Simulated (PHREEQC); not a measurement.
Part of a PHREEQC output (ion-association model, phreeqc.dat) (species under 1e-09 mol/kgw left out):

```
Initial solution 1.

-----------------------------Solution composition------------------------------

	Elements           Molality       Moles

	N(5)              2.400e-03   2.400e-03
	Pb                1.200e-03   1.200e-03

----------------------------Description of solution----------------------------

                                       pH  =   5.370      Charge balance
                                       pe  =   4.000
    Specific Conductance (µS/cm,  28°C)  = 336
                        Density (g/cm³)  =   0.99658
                               Volume (L)  =   1.00384
                        Activity of water  =   1.000
                 Ionic strength (mol/kgw)  =   3.533e-03
                       Mass of water (kg)  =   1.000e+00
                 Total alkalinity (eq/kg)  =   5.044e-17
                       Temperature (°C)  =  28.00
                  Electrical balance (eq)  =   1.230e-15
 Percent error, 100*(Cat-|An|)/(Cat+|An|)  =   0.00
                               Iterations  =   7
                                  Total H  = 1.110124e+02
                                  Total O  = 5.551342e+01

----------------------------Distribution of species----------------------------

                                               Log       Log       Log    mole V
   Species          Molality    Activity  Molality  Activity     Gamma  cm³/mol

   H+              4.529e-06   4.266e-06    -5.344    -5.370    -0.026      0.00
   OH-             3.174e-09   2.972e-09    -8.498    -8.527    -0.029     -3.98
   H2O             5.551e+01   9.999e-01     1.744    -0.000     0.000     18.08
N(5)          2.400e-03
   NO3-            2.369e-03   2.217e-03    -2.626    -2.654    -0.029     29.79
   PbNO3+          3.140e-05   2.943e-05    -4.503    -4.531    -0.028     (0)
Pb            1.200e-03
   Pb+2            1.164e-03   8.975e-04    -2.934    -3.047    -0.113    -15.48
   PbNO3+          3.140e-05   2.943e-05    -4.503    -4.531    -0.028     (0)
   PbOH+           4.377e-06   4.102e-06    -5.359    -5.387    -0.028     (0)
   Pb2OH+3         1.479e-07   8.241e-08    -6.830    -7.084    -0.254     (0)

------------------------------Saturation indices-------------------------------

  Phase               SI** log IAP   log K(301 K,   1 atm)

  H2(g)           -18.79    -21.90   -3.11  H2
  H2O(g)           -1.43     -0.00    1.43  H2O
  O2(g)           -44.70    -47.62   -2.91  O2
  Pb(OH)2          -0.35      7.69    8.05  Pb(OH)2

**For a gas, SI = log10(fugacity). Fugacity = pressure * phi / 1 atm.
  For ideal gases, phi = 1.
```

Task: What share of the N does its main species hold, and what mean charge does dissolved N carry?

Result: NO3- holds 99 % of the N; over all its species the charge per N is -0.97.

This is a speciation only: nothing precipitates in the calculation. Species that the database lacks are ignored. Rows of some solids may be left out of the saturation table. The pe isn't typed and stays at its default of 4, so the indices of metals, sulfur and redox gases mean little.
